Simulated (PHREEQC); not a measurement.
PHREEQC input (ion-association model, wateq4f.dat):

```
SOLUTION_SPECIES
  PO4-3 + 3H+ = H3PO4  # constants of phreeqc.dat
    -log_k 21.721
    -delta_h -10.1 kJ
SOLUTION 1
  temp 25
  units mmol/kgw
  pH 7 charge
  F 18.7
  Cs 4.7
  Si 0.054
  P 0.082
END
```

Output (species under 1e-10 mol/kgw left out):

```
Initial solution 1.

-----------------------------Solution composition------------------------------

	Elements           Molality       Moles

	Cs                4.700e-03   4.700e-03
	F                 1.870e-02   1.870e-02
	P                 8.200e-05   8.200e-05
	Si                5.400e-05   5.400e-05

----------------------------Description of solution----------------------------

                                       pH  =   2.846      Charge balance
                                       pe  =   4.000
                        Activity of water  =   1.000
                 Ionic strength (mol/kgw)  =   6.292e-03
                       Mass of water (kg)  =   1.000e+00
                 Total alkalinity (eq/kg)  =  -1.408e-02
                       Temperature (°C)  =  25.00
                  Electrical balance (eq)  =  -2.376e-16
 Percent error, 100*(Cat-|An|)/(Cat+|An|)  =  -0.00
                               Iterations  =  15
                                  Total H  = 1.110265e+02
                                  Total O  = 5.550654e+01

----------------------------Distribution of species----------------------------

                                               Log       Log       Log    mole V
   Species          Molality    Activity  Molality  Activity     Gamma  cm³/mol

   H+              1.538e-03   1.426e-03    -2.813    -2.846    -0.033      0.00
   H2O             5.551e+01   9.996e-01     1.744    -0.000     0.000     18.07
Cs            4.700e-03
   Cs+             4.700e-03   4.321e-03    -2.328    -2.364    -0.037     (0)
F             1.870e-02
   HF              1.138e-02   1.140e-02    -1.944    -1.943     0.001     (0)
   F-              5.807e-03   5.332e-03    -2.236    -2.273    -0.037     (0)
   H2F2            3.383e-04   3.387e-04    -3.471    -3.470     0.001     (0)
   HF2-            2.540e-04   2.332e-04    -3.595    -3.632    -0.037     (0)
   SiF6-2          5.400e-05   3.884e-05    -4.268    -4.411    -0.143     (0)
P             8.200e-05
   H2PO4-          6.872e-05   6.333e-05    -4.163    -4.198    -0.035     (0)
   H3PO4           1.328e-05   1.330e-05    -4.877    -4.876     0.001     (0)
   HPO4-2          3.835e-09   2.758e-09    -8.416    -8.559    -0.143     (0)
Si            5.400e-05
   SiF6-2          5.400e-05   3.884e-05    -4.268    -4.411    -0.143     (0)
   H4SiO4          2.694e-10   2.698e-10    -9.570    -9.569     0.001     (0)

------------------------------Saturation indices-------------------------------

  Phase               SI** log IAP   log K(298 K,   1 atm)

  Chalcedony       -6.02     -9.57   -3.55  SiO2
  Cristobalite     -5.98     -9.57   -3.59  SiO2
  H2(g)           -13.69    -16.84   -3.15  H2
  H2O(g)           -1.51     -0.00    1.51  H2O
  O2(g)           -55.80    -58.70   -2.89  O2
  Quartz           -5.59     -9.57   -3.98  SiO2
  Silicagel        -6.55     -9.57   -3.02  SiO2
  SiO2(a)          -6.86     -9.57   -2.71  SiO2

**For a gas, SI = log10(fugacity). Fugacity = pressure * phi / 1 atm.
  For ideal gases, phi = 1.
```

No solid was allowed to form. H3PO4, which wateq4f.dat lacks, is added to it with the constant of phreeqc.dat. SiF6-2 is the database's only silicon fluoride. Rows of some solids may be left out of the saturation table. The pe isn't typed and stays at its default of 4, so the indices of metals, sulfur and redox gases mean little.
